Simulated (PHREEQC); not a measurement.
Part of a PHREEQC output (ion-association model, phreeqc.dat) (species under 1e-09 mol/kgw left out):

```
Initial solution 1.

-----------------------------Solution composition------------------------------

	Elements           Molality       Moles

	Cl                5.700e-03   5.700e-03
	Cu(2)             1.200e-03   1.200e-03
	Mg                8.700e-04   8.700e-04
	S(6)              2.070e-03   2.070e-03

----------------------------Description of solution----------------------------

                                       pH  =   2.323      Charge balance
                                       pe  =   4.000
    Specific Conductance (µS/cm,  25°C)  = 2479
                        Density (g/cm³)  =   0.99745
                               Volume (L)  =   1.00307
                        Activity of water  =   1.000
                 Ionic strength (mol/kgw)  =   1.212e-02
                       Mass of water (kg)  =   1.000e+00
                 Total alkalinity (eq/kg)  =  -5.700e-03
                       Temperature (°C)  =  25.00
                  Electrical balance (eq)  =   4.337e-19
 Percent error, 100*(Cat-|An|)/(Cat+|An|)  =   0.00
                               Iterations  =  10
                                  Total H  = 1.110181e+02
                                  Total O  = 5.551450e+01

----------------------------Distribution of species----------------------------

                                               Log       Log       Log    mole V
   Species          Molality    Activity  Molality  Activity     Gamma  cm³/mol

   H+              5.240e-03   4.753e-03    -2.281    -2.323    -0.042      0.00
   H2O             5.551e+01   9.997e-01     1.744    -0.000     0.000     18.07
Cl            5.700e-03
   Cl-             5.689e-03   5.077e-03    -2.245    -2.294    -0.049     18.15
   CuCl+           1.064e-05   9.501e-06    -4.973    -5.022    -0.049      0.71
   CuCl2           2.583e-08   2.591e-08    -7.588    -7.587     0.001     31.02
Cu(2)         1.200e-03
   Cu+2            1.063e-03   6.953e-04    -2.973    -3.158    -0.185    -26.38
   CuSO4           1.259e-04   1.263e-04    -3.900    -3.899     0.001     13.09
   CuCl+           1.064e-05   9.501e-06    -4.973    -5.022    -0.049      0.71
   CuCl2           2.583e-08   2.591e-08    -7.588    -7.587     0.001     31.02
   CuOH+           1.637e-09   1.462e-09    -8.786    -8.835    -0.049     (0)
Mg            8.700e-04
   Mg+2            7.659e-04   5.004e-04    -3.116    -3.301    -0.185    -21.59
   MgSO4           1.041e-04   1.044e-04    -3.983    -3.981     0.001      5.84
S(6)          2.070e-03
   SO4-2           1.380e-03   8.896e-04    -2.860    -3.051    -0.191     14.81
   HSO4-           4.599e-04   4.111e-04    -3.337    -3.386    -0.049     40.35
   CuSO4           1.259e-04   1.263e-04    -3.900    -3.899     0.001     13.09
   MgSO4           1.041e-04   1.044e-04    -3.983    -3.981     0.001      5.84

------------------------------Saturation indices-------------------------------

  Phase               SI** log IAP   log K(298 K,   1 atm)

  H2(g)           -12.69    -15.80   -3.10  H2
  H2O(g)           -1.50     -0.00    1.50  H2O
  O2(g)           -57.90    -60.79   -2.89  O2

**For a gas, SI = log10(fugacity). Fugacity = pressure * phi / 1 atm.
  For ideal gases, phi = 1.
```

Problem. What share of the S does its main species hold, and what mean charge does dissolved S carry?

Solution. SO4-2 holds 67 % of the S; over all its species the charge per S is -1.56.

Precipitation was switched off in this run. Species that the database lacks are ignored. Rows of some solids may be left out of the saturation table. The pe isn't typed and stays at its default of 4, so the indices of metals, sulfur and redox gases mean little.
